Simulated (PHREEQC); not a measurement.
**Nickel, zinc or cadmium bath: an equilibrium model**

Make-up at 25 °C: 0.012 mol/kgw ZnSO4 and 0.26 mol/kgw H3BO3. Closed to the air; pH follows from the charge balance.

Computed with PHREEQC (ion-association model, wateq4f.dat).

Problem. Give the saturation index SI = log(IAP/K) of Goslarite (ZnSO4:7H2O), Zincite(c) (ZnO), Zn(OH)2-e (Zn(OH)2), Zn(OH)2-a (Zn(OH)2), before anything precipitates. Which could form?

Solution. Goslarite -2.83; Zincite(c) -3.58; Zn(OH)2-e -3.94; Zn(OH)2-a -4.89. All of them are undersaturated. (pH 4.97.)
